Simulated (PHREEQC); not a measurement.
HCl is added in steps, without added water, to 1 kg of water holding 0.015 mol/kgw HF, 0.004 mol/kgw (NH4)2SiF6 and 0.087 mol/kgw H3BO3, at 46 °C. Oxygen alone is held at its pressure in air (log pO2 = -0.68). CO2 from the air is kept out. Only these solids could form: Chalcedony.

Base run: PHREEQC, ion-association model, wateq4f.dat. Each further column changes one thing. The table gives BF2(OH)2- (mol/kgw).

```csv
HCl added (mol),base,H3BO3 from 0.087 to 0.0783 mol/kgw,H3BO3 from 0.087 to 0.0957 mol/kgw,temperature from 46 to 35 °C,no solid may form
0,0.00194,0.00185,0.00202,0.00169,0.00188
0.003563,0.00141,0.00134,0.00148,0.00123,0.00138
0.005938,0.00123,0.00116,0.00129,0.00107,0.00121
0.0095,0.00105,0.000996,0.00111,0.000917,0.00104
0.01306,0.000937,0.000885,0.000985,0.000816,0.000924
0.01544,0.000879,0.000830,0.000924,0.000766,0.000868
0.019,0.000810,0.000765,0.000852,0.000706,0.000801
0.02256,0.000756,0.000714,0.000796,0.000660,0.000748
0.02494,0.000726,0.000686,0.000765,0.000634,0.000719
0.0285,0.000688,0.000649,0.000724,0.000601,0.000681
0.03206,0.000656,0.000619,0.000691,0.000572,0.000650
0.03444,0.000637,0.000601,0.000671,0.000556,0.000631
0.038,0.000612,0.000577,0.000644,0.000534,0.000606
```

Away from 25 °C the constants follow the database's enthalpies or fits; those with neither stay at their 25 °C values. SiF6-2 is the database's only silicon fluoride. Real BF4- forms and hydrolyses slowly; the run takes it at equilibrium. In at least one series the solution becomes supersaturated in solids that the run did not let form, among them Chalcedony.
